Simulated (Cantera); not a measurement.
**Silicon oxide and oxynitride deposition: SiH₂Cl₂ + O₃ + N₂**

Feed: 1 mol SiH₂Cl₂, a varied amount of O₃, 8.8 mol N₂, equilibrated at 6.50 Pa.

Method: chemical equilibrium by Gibbs-energy minimisation in Cantera with the NASA 1993 tables (ideal gas, pure condensed phases). Candidate condensed phases: H₂O, NH₄Cl, Si, SiO₂, Si₂N₂O, Si₃N₄; 47 gas species. N₂ is the only nitrogen source here; it is nearly inert below about 1500 K, so the nitride shown seldom forms there in practice. Mutual solubility and eutectic melting of coexisting phases are not modelled. The tables' values for SiCl₃ are old estimates. The tables hold silica as quartz up to 1696 K and as liquid above; real silica turns to tridymite and cristobalite and melts near 1996 K. The numbers say what is thermodynamically allowed, not how fast it happens.

Stable condensed phases:

```
T in K \ n(O₃) in mol
         0.11 0.36 0.61 0.87  1.1  1.4  1.6  1.9
   1725     A    B    B    B    B    B    B    B
   1650     A    B    B    B    B    B    B    B
   1575     A    B    B    B    B    B    B    B
   1500     A    B    B    B    B    B    B    B
   1425     C    B    B    B    B    B    B    B
   1350     C    D    B    B    B    B    B    B
   1275     C    D    D    B    B    B    B    B
   1200     E    D    D    B    B    B    B    B
   1125     E    D    D    B    B    B    B    B
   1050     E    D    D    B    B    B    B    B
    975     E    D    D    B    B    B    B    B
    900     E    D    D    B    B    B    B    B
    825     E    D    D    B    B    B    B    B
    750     E    D    D    B    B    B    B    B
```

A: gas only; B: SiO₂; C: Si₂N₂O; D: SiO₂ + Si₂N₂O; E: Si₂N₂O + Si₃N₄.
